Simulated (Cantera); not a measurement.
A closed system holds: 1 mol C₂F₆, 0.022 mol CH₄, equilibrated at 2225 °C and 950 Pa.

Cantera equilibrium calculation (NASA polynomials, part measured and part estimated; ideal gas, pure solids and liquids). Candidate condensed phases: C, C₆H₆, C₇H₈, C₈H₁₈; 95 gas species. The feed counts by its element totals alone. Gases not in the tables: C₂F₆ and larger saturated fluorocarbons. The numbers say what is thermodynamically allowed, not how fast it happens.

Q: What is the equilibrium state?

A: 
```
Quantity            Value
--------------  ---------
x(F)                0.577
x(CF₂)              0.364
x(HF)              0.0208
x(CF)              0.0187
x(CF₄)             0.0144
x(CF₃)            0.00564
x(C₃)             5.08e-5
x(C₂F₂)           3.70e-5
x(C)              1.71e-5
n(C(graphite))  0.318 mol
gas amount      4.231 mol
```
